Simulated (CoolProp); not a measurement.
A single-stage vapour-compression cycle with the fluid: evaporating at 278.15 K (dew point), condensing at 341.15 K (bubble point), superheat 8 K, subcooling 5 K, compressor efficiency 0.8, no pressure losses. The same conditions are run with several fluids, on thermodynamics alone (safety and materials aside).

The numbers come from the reference Helmholtz-energy equation of state of each fluid (R21: Platzer 1990; isobutane: Bücker 2006; CF3OCH3 (HFE-143m): Akasaka 2012; R1233zd(E): Akasaka 2022; fluoroethane (R161): Wu 2012; R227EA: Lemmon 2016) in CoolProp. The equations of Platzer and Polt are older, rougher fits.

Q: Rank R21, isobutane, CF3OCH3 (HFE-143m), R1233zd(E), fluoroethane (R161), R227EA by cooling COP, highest first.

A: R21 (2.92), R1233zd(E) (2.79), isobutane (2.58), fluoroethane (R161) (2.55), CF3OCH3 (HFE-143m) (2.44), R227EA (2.10)

| fluid | pressure ratio | discharge temperature (K) | refrigerating effect (kJ/kg) | volumetric capacity (kJ/m³) |
|---|---|---|---|---|
| R21 | 7.37 | 394.6 | 184 | 715 |
| isobutane | 5.57 | 348.1 | 218 | 1050 |
| CF3OCH3 (HFE-143m) | 5.61 | 356.1 | 114 | 1610 |
| R1233zd(E) | 8.08 | 354.5 | 136 | 462 |
| fluoroethane (R161) | 5.01 | 379.4 | 245 | 2820 |
| R227EA | 6.06 | 341.1 | 58.0 | 1050 |

The compression ends wet for: R227EA.
